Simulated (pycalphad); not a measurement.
Computed with pycalphad from the COST 507 light-alloy database (1999), at 1 atm. No gas phase is included, though pure Mg would boil below 1650 K. The database dates from 1999; later assessments differ in places, in temperatures and in the compounds included. Kinetics are ignored, which matters at the lower temperatures.

Molar enthalpy of Mg-0.44Cu-7.77Si (at.%) in equilibrium (SER reference):

```
T (K)  H (kJ/mol)                phases
-----  ----------  --------------------
1650        49.22                liquid
1550        45.84                liquid
1450        42.47                liquid
1350        39.09                liquid
1250        35.72                liquid
1200        34.03                liquid
1150        32.34                liquid
1050        26.15        liquid + MG2SI
950         20.72        liquid + MG2SI
850         10.32  hcp + MG2SI + liquid
750          6.85   hcp + MG2SI + CUMG2
700          5.41   hcp + MG2SI + CUMG2
650          4.00   hcp + MG2SI + CUMG2
550          1.26   hcp + MG2SI + CUMG2
450         -1.39   hcp + MG2SI + CUMG2
350         -3.93   hcp + MG2SI + CUMG2
```

Cooling from 1150 K to 750 K, across the freezing range, releases 25.5 kJ/mol, or 1030 J/g. The slope is 34 J/(mol K) in the liquid and 29 J/(mol K) just below the solidus, where it includes any heat of precipitation. Liquidus 1119 K, solidus 752 K. Changes were sought between steps of 50 K, so a narrower field can be missed.

Database names, with the compositions (at.%) that they take in these runs: MG2SI: Mg 67 Si 33; CUMG2: Mg 67 Cu 33.
